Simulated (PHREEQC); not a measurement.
Predominance of Fe at 25 °C: total Fe 4e-06 mol/kgw, in an inert sodium salt; pH is set by adding NaOH or an inert acid, and the ionic strength runs from 0.010 to 0.15 mol/kgw over the map. No CO2 enters from the air. The second axis is pe, inside the stability field of water, with full redox equilibrium. Only these solids could form: Hematite, Magnetite.  Each point names the form that holds most of the Fe.

All values are PHREEQC results (ion-association model, wateq4f.dat), not measurements.

Task: Which form predominates at each of these points? (1) pH 2, pe 5 (Eh 0.30 V); (2) pH 13, pe -2.5 (Eh -0.15 V); (3) pH 10, pe -8.5 (Eh -0.50 V); (4) pH 12, pe 3.5 (Eh 0.21 V).

Result: (1) Fe+2; (2) Hematite (solid); (3) Magnetite (solid); (4) Hematite (solid).

Phases and species missing from the database can't appear, and slow reactions may keep a real system off this map.  Solid Fe(OH)2 and iron metal are not in the database.
